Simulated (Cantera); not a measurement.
## Premixed flame

A freely propagating, adiabatic, planar premixed flame of 9.22 % C₂H₄, 19.7 % O₂, 71.1 % N₂, equivalence ratio 1.4, unburnt at 525 K and 0.513 atm; multicomponent transport, grid criteria slope 0.08 and curve 0.16, no radiation.

Model: GRI-Mech 3.0 (53 species, 325 reactions), integrated in Cantera. GRI-Mech 3.0 was tuned for natural gas; its chemistry of ethylene as a main component is partial and can be far from experiment. Burning velocities carry a grid error of a few per cent, more on coarse grids.

```tsv
z (mm)	T (K)	u (m/s)	x C₂H₄	x O₂	x NO	x C₂H₆	x CH₃	x CH₂O
-1.26	525	2.28	0.0921	0.197	<1e-8	<1e-8	<1e-8	1.14e-8
-0.840	525	2.28	0.0920	0.197	<1e-8	2.56e-8	3.65e-8	4.97e-7
-0.630	526	2.29	0.0919	0.196	<1e-8	1.90e-7	1.76e-7	3.19e-6
-0.420	537	2.35	0.0912	0.195	1.24e-8	4.54e-6	1.79e-6	5.20e-5
-0.210	767	3.43	0.0814	0.174	4.94e-7	0.000250	0.000221	0.00128
-0.105	1185	5.44	0.0568	0.133	2.37e-6	0.000428	0.00113	0.00240
0	1626	7.68	0.0236	0.0839	7.61e-6	0.000129	0.00199	0.00132
0.105	1940	9.32	0.00475	0.0461	1.91e-5	9.67e-6	0.00156	0.000440
0.210	2110	10.2	0.000468	0.0240	3.66e-5	3.15e-7	0.000659	0.000161
0.420	2198	10.6	1.21e-6	0.00796	6.87e-5	<1e-8	3.57e-5	9.46e-6
0.840	2220	10.7	<1e-8	0.00368	9.14e-5	<1e-8	4.02e-8	1.05e-8
1.68	2237	10.7	<1e-8	0.00303	0.000100	<1e-8	<1e-8	<1e-8
3.36	2261	10.8	<1e-8	0.00262	0.000110	<1e-8	<1e-8	<1e-8
```
x: mole fraction of selected species; z is measured from the peak of heat release.

```json
{
  "laminar_burning_velocity": "228 cm/s",
  "thermal_thickness": "0.420 mm",
  "peak x(C₂H₆)": "0.000450",
  "peak x(CH₃)": "0.00201",
  "peak x(CH₂O)": "0.00240",
  "grid_points": "159"
}
```
